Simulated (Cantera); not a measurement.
Input (Python, Cantera):

```python
import numpy as np
import cantera as ct

gas = ct.Solution("gri30.yaml")
gas.TPX = 725, 1000000, {'C2H6': 1, 'O2': 4.17, 'N2': 15.7}
inlet = ct.Reservoir(gas, clone=True)
gas.equilibrate("HP")  # start burning
reactor = ct.IdealGasConstPressureReactor(gas, energy="on", clone=False)
exhaust = ct.Reservoir(gas, clone=True)
tau = [0.19, 0.061, 0.019, 0.0063, 0.002, 0.00065, 0.00021, 6.7e-05, 2.1e-05][0]
for a, b in ((inlet, reactor), (reactor, exhaust)):
    ct.MassFlowController(a, b, mdot=lambda t: reactor.mass / tau)
net = ct.ReactorNet([reactor])
show = ['C2H6', 'O2', 'CH2CO', 'CH2', 'CH2O', 'H2O']

rows = []
print(f"{'tau/s':>10s}{'T/K':>9s}" + "".join(f"{s:>11s}" for s in show))
for tau in [0.19, 0.061, 0.019, 0.0063, 0.002, 0.00065, 0.00021, 6.7e-05, 2.1e-05]:
    net.initial_time = 0.0
    net.advance(30 * tau)
    before = gas.X
    net.advance(40 * tau)
    drift = np.max(np.abs(gas.X - before) / (gas.X + 1e-9))
    rows.append([gas.T, *gas[show].X, drift])
    print(f"{tau:10.3e}{gas.T:9.1f}" + "".join(f"{x:11.3e}" for x in gas[show].X))
```

Result:

```
     tau/s      T/K       C2H6         O2      CH2CO        CH2       CH2O        H2O
 1.900e-01   2388.2  1.112e-08  2.902e-02  6.574e-09  3.904e-09  2.012e-08  1.369e-01
 6.100e-02   2389.3  3.432e-08  2.940e-02  2.050e-08  1.211e-08  6.213e-08  1.369e-01
 1.900e-02   2391.0  1.082e-07  3.016e-02  6.609e-08  3.844e-08  1.953e-07  1.368e-01
 6.300e-03   2391.3  3.185e-07  3.108e-02  2.019e-07  1.129e-07  5.641e-07  1.366e-01
 2.000e-03   2385.6  9.729e-07  3.206e-02  6.587e-07  3.322e-07  1.608e-06  1.362e-01
 6.500e-04   2366.9  2.849e-06  3.326e-02  2.158e-06  8.803e-07  4.041e-06  1.352e-01
 2.100e-04   2327.4  8.104e-06  3.528e-02  7.057e-06  2.115e-06  9.270e-06  1.333e-01
 6.700e-05   2261.3  2.294e-05  3.867e-02  2.160e-05  4.815e-06  2.191e-05  1.303e-01
 2.100e-05   2160.5  7.128e-05  4.472e-02  6.264e-05  1.118e-05  6.036e-05  1.264e-01
```

Computed with Cantera and GRI-Mech 3.0 (53 species, 325 reactions).
